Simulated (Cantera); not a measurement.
Input (Python, Cantera):

```python
import numpy as np
import cantera as ct

gas = ct.Solution("gri30.yaml")
gas.TPX = 950, 280000, {'CH2O': 0.0035, 'O2': 0.043, 'N2': 1}
reactor = ct.IdealGasConstPressureReactor(gas, energy="off", clone=False)
net = ct.ReactorNet([reactor])
net.rtol, net.atol = 1e-08, 1e-18
show = ['CH2O', 'O2', 'H', 'H2O2', 'HCN']
times = np.geomspace(1e-06, 2, 9)

steps = ct.SolutionArray(gas, extra=["t"])
rows = []
print(f"{'t/s':>10s}{'T/K':>9s}{'P/Pa':>11s}" + "".join(f"{s:>11s}" for s in show))
for t in times:
    while net.time < t:
        t_next = net.step()
        steps.append(gas.state, t=t_next)
    rows.append([np.interp(t, steps.t, y) for y in (steps.T, steps.P, *steps(*show).X.T)])
    print(f"{t:10.3e}{rows[-1][0]:9.1f}{rows[-1][1]:11.4g}" + "".join(f"{x:11.3e}" for x in rows[-1][2:]))
rate = np.gradient(steps.T, steps.t)
print("integrator steps:", len(steps.t))
if steps.T.max() > steps.T[0] + 200:
    print(f"time of steepest temperature rise: {steps.t[rate.argmax()]:.4e} s")
gas.TPX = 950, 280000, {'CH2O': 0.0035, 'O2': 0.043, 'N2': 1}
gas.equilibrate("TP")
print(f"equilibrium (TP): T = {gas.T:.1f} K  " + "  ".join(f"{s} {gas[s].X[0]:.3e}" for s in show))
```

It prints:

```
       t/s      T/K       P/Pa       CH2O         O2          H       H2O2        HCN
 1.000e-06    950.0    2.8e+05  3.344e-03  4.109e-02  9.450e-12  2.947e-13  1.471e-28
 6.132e-06    950.0    2.8e+05  3.344e-03  4.109e-02  1.551e-11  1.178e-11  2.274e-27
 3.761e-05    950.0    2.8e+05  3.344e-03  4.109e-02  1.659e-11  4.507e-10  1.693e-26
 2.306e-04    950.0    2.8e+05  3.344e-03  4.109e-02  2.309e-11  1.698e-08  1.278e-25
 1.414e-03    950.0    2.8e+05  3.343e-03  4.109e-02  6.836e-11  6.369e-07  1.667e-24
 8.672e-03    950.0    2.8e+05  3.296e-03  4.105e-02  6.582e-10  2.958e-05  6.790e-23
 5.318e-02    950.0    2.8e+05  3.061e-04  3.927e-02  2.454e-08  4.511e-04  4.660e-21
 3.261e-01    950.0    2.8e+05  2.212e-12  3.899e-02  9.114e-10  8.386e-07  9.678e-21
 2.000e+00    950.0    2.8e+05  5.864e-14  3.881e-02  4.332e-10  3.503e-07  1.060e-20
integrator steps: 1448
equilibrium (TP): T = 950.0 K  CH2O 3.160e-32  O2 3.774e-02  H 1.454e-16  H2O2 1.562e-12  HCN 2.482e-35
```

Computed with Cantera and GRI-Mech 3.0 (53 species, 325 reactions). Below about 1000 K GRI-Mech 3.0 lacks low-temperature oxidation paths.
